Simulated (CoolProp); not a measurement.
The fluid at 293.15 K and 0.0338 MPa expands adiabatically to 0.00248 MPa with isentropic efficiency 0.8. The same conditions are run with several fluids, on thermodynamics alone (safety and materials aside).

Computed with CoolProp (reference Helmholtz-energy equation of state of each fluid (c-C4F8 (RC318): Platzer 1990; R1234yf: Lemmon 2022; vinyl chloride: Thol 2022; R124: de Vries 1995)). The equations of Platzer and Polt are older, rougher fits.

| fluid | work (kJ/kg) | final temperature (K) | final density (kg/m³) |
|---|---|---|---|
| c-C4F8 (RC318) | 23.6 | 261.1 | 0.229 |
| R1234yf | 39.8 | 244.8 | 0.139 |
| vinyl chloride | 65.5 | 206.4 | 0.0905 |
| R124 | 33.1 | 243.9 | 0.167 |
